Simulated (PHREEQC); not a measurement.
Part of a PHREEQC output (ion-association model, wateq4f.dat) (species under 1e-09 mol/kgw left out):

```
Initial solution 1.

-----------------------------Solution composition------------------------------

	Elements           Molality       Moles

	N(5)              1.000e-02   1.000e-02
	S(6)              3.400e-03   3.400e-03
	Zn                3.400e-03   3.400e-03

----------------------------Description of solution----------------------------

                                       pH  =   2.093      Charge balance
                                       pe  =   4.000
                        Activity of water  =   1.000
                 Ionic strength (mol/kgw)  =   1.986e-02
                       Mass of water (kg)  =   1.000e+00
                 Total alkalinity (eq/kg)  =  -1.000e-02
                       Temperature (°C)  =  20.00
                  Electrical balance (eq)  =   4.792e-17
 Percent error, 100*(Cat-|An|)/(Cat+|An|)  =   0.00
                               Iterations  =  10
                                  Total H  = 1.110224e+02
                                  Total O  = 5.554982e+01

----------------------------Distribution of species----------------------------

                                               Log       Log       Log    mole V
   Species          Molality    Activity  Molality  Activity     Gamma  cm³/mol

   H+              9.060e-03   8.069e-03    -2.043    -2.093    -0.050      0.00
   H2O             5.551e+01   9.996e-01     1.744    -0.000     0.000     18.05
N(5)          1.000e-02
   NO3-            1.000e-02   8.658e-03    -2.000    -2.063    -0.063     (0)
S(6)          3.400e-03
   SO4-2           1.987e-03   1.163e-03    -2.702    -2.934    -0.232     (0)
   HSO4-           9.396e-04   8.202e-04    -3.027    -3.086    -0.059     (0)
   ZnSO4           4.581e-04   4.602e-04    -3.339    -3.337     0.002     (0)
   Zn(SO4)2-2      7.826e-06   4.526e-06    -5.106    -5.344    -0.238     (0)
Zn            3.400e-03
   Zn+2            2.934e-03   1.755e-03    -2.533    -2.756    -0.223     (0)
   ZnSO4           4.581e-04   4.602e-04    -3.339    -3.337     0.002     (0)
   Zn(SO4)2-2      7.826e-06   4.526e-06    -5.106    -5.344    -0.238     (0)

------------------------------Saturation indices-------------------------------

  Phase               SI** log IAP   log K(293 K,   1 atm)

  Bianchite        -3.93     -5.69   -1.76  ZnSO4:6H2O
  Goslarite        -3.69     -5.69   -2.00  ZnSO4:7H2O
  H2(g)           -12.19    -15.31   -3.13  H2
  H2O(g)           -1.64     -0.00    1.64  H2O
  O2(g)           -60.54    -63.39   -2.85  O2
  Zincite(c)       -9.98      1.43   11.41  ZnO
  Zincosite        -8.94     -5.69    3.25  ZnSO4
  Zn(NO3)2:6H2O   -10.25     -6.88    3.37  Zn(NO3)2:6H2O
  Zn(OH)2-a       -11.02      1.43   12.45  Zn(OH)2
  Zn(OH)2-b       -10.32      1.43   11.75  Zn(OH)2
  Zn(OH)2-c       -10.77      1.43   12.20  Zn(OH)2
  Zn(OH)2-e       -10.07      1.43   11.50  Zn(OH)2
  Zn(OH)2-g       -10.28      1.43   11.71  Zn(OH)2
  Zn2(OH)2SO4     -11.76     -4.26    7.50  Zn2(OH)2SO4
  Zn3O(SO4)2      -29.74     -9.95   19.80  ZnO:2ZnSO4
  Zn4(OH)6SO4     -29.80     -1.40   28.40  Zn4(OH)6SO4
  ZnMetal         -36.97    -10.76   26.22  Zn
  ZnO(a)           -9.88      1.43   11.31  ZnO
  ZnSO4:H2O        -5.25     -5.69   -0.44  ZnSO4:H2O

**For a gas, SI = log10(fugacity). Fugacity = pressure * phi / 1 atm.
  For ideal gases, phi = 1.
```

Question: What share of the Zn does its main species hold, and what mean charge does dissolved Zn carry?

Answer: Zn+2 holds 86 % of the Zn; over all its species the charge per Zn is 1.72.

No solid was allowed to form. Species that the database lacks are ignored. Rows of some solids may be left out of the saturation table. The pe isn't typed and stays at its default of 4, so the indices of metals, sulfur and redox gases mean little.
